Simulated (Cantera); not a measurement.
Charge: 1 mol Ti(OiPr)₄, 1.9 mol N₂, at 0.140 bar.

Cantera equilibrium calculation (NASA polynomials, part measured and part estimated; ideal gas, pure solids and liquids). Candidate condensed phases: C, C₆H₆, C₇H₈, C₈H₁₈, H₂O, Ti, TiC, TiN, TiO, TiO₂, Ti₂O₃, Ti₃O₅, Ti₄O₇; 139 gas species. The feed counts by its element totals alone. TiC: taken at fixed stoichiometry. Kinetics and transport are ignored. All values below are at 1873 K.

Base state: H₂ 0.701, CO 0.201, N₂ 0.0943, HCN 0.00222, H 0.00144, C₂H₂ (acetylene) 0.000219, HNC 9.87e-5, CH₄ 4.19e-5 (mole fractions); condensed: C(graphite) + TiC(s).

Task: What changes in the equilibrium state with this change: Ti(OiPr)₄ replaced by Ti?

Result: 
| species | before | after |
|---|---|---|
| N₂ | 0.0943 | 1.00 |
| H₂ | 0.701 | 0 |
| CO | 0.201 | 0 |
| HCN | 0.00222 | 0 |
| H | 0.00144 | 0 |
| C₂H₂ (acetylene) | 0.000219 | 0 |
| HNC | 9.87e-5 | 0 |
| CH₄ | 4.19e-5 | 0 |
| C(graphite), mol | 6.94 | 0 |
| TiC(s), mol | 1.00 | 0 |
| TiN(s), mol | 0 | 1.00 |
TiN: taken at fixed stoichiometry.
